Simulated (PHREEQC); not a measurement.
PHREEQC input (ion-association model, phreeqc.dat):

```
SOLUTION 1
  temp 25
  units mol/kgw
  pH 7 charge
  S(6) 7.9e-05
  Na 0.000158
END
```

Output (species under 1e-10 mol/kgw left out):

```
Initial solution 1.

-----------------------------Solution composition------------------------------

	Elements           Molality       Moles

	Na                1.580e-04   1.580e-04
	S(6)              7.900e-05   7.900e-05

----------------------------Description of solution----------------------------

                                       pH  =   6.999      Charge balance
                                       pe  =   4.000
    Specific Conductance (µS/cm,  25°C)  = 20
                        Density (g/cm³)  =   0.99705
                               Volume (L)  =   1.00297
                        Activity of water  =   1.000
                 Ionic strength (mol/kgw)  =   2.370e-04
                       Mass of water (kg)  =   1.000e+00
                 Total alkalinity (eq/kg)  =  -4.004e-20
                       Temperature (°C)  =  25.00
                  Electrical balance (eq)  =  -6.786e-15
 Percent error, 100*(Cat-|An|)/(Cat+|An|)  =  -0.00
                               Iterations  =   3
                                  Total H  = 1.110124e+02
                                  Total O  = 5.550653e+01

----------------------------Distribution of species----------------------------

                                               Log       Log       Log    mole V
   Species          Molality    Activity  Molality  Activity     Gamma  cm³/mol

   OH-             1.028e-07   1.009e-07    -6.988    -6.996    -0.008     -4.12
   H+              1.020e-07   1.003e-07    -6.991    -6.999    -0.008      0.00
   H2O             5.551e+01   1.000e+00     1.744    -0.000     0.000     18.07
Na            1.580e-04
   Na+             1.579e-04   1.552e-04    -3.802    -3.809    -0.008     -1.50
   NaSO4-          5.823e-08   5.721e-08    -7.235    -7.243    -0.008     13.60
S(6)          7.900e-05
   SO4-2           7.894e-05   7.356e-05    -4.103    -4.133    -0.031     14.45
   NaSO4-          5.823e-08   5.721e-08    -7.235    -7.243    -0.008     13.60
   HSO4-           7.300e-10   7.172e-10    -9.137    -9.144    -0.008     40.26

------------------------------Saturation indices-------------------------------

  Phase               SI** log IAP   log K(298 K,   1 atm)

  H2(g)           -22.05    -25.15   -3.10  H2
  H2O(g)           -1.50     -0.00    1.50  H2O
  O2(g)           -39.19    -42.08   -2.89  O2

**For a gas, SI = log10(fugacity). Fugacity = pressure * phi / 1 atm.
  For ideal gases, phi = 1.
```

Precipitation was switched off in this run. Rows of some solids may be left out of the saturation table. The pe isn't typed and stays at its default of 4, so the indices of metals, sulfur and redox gases mean little.
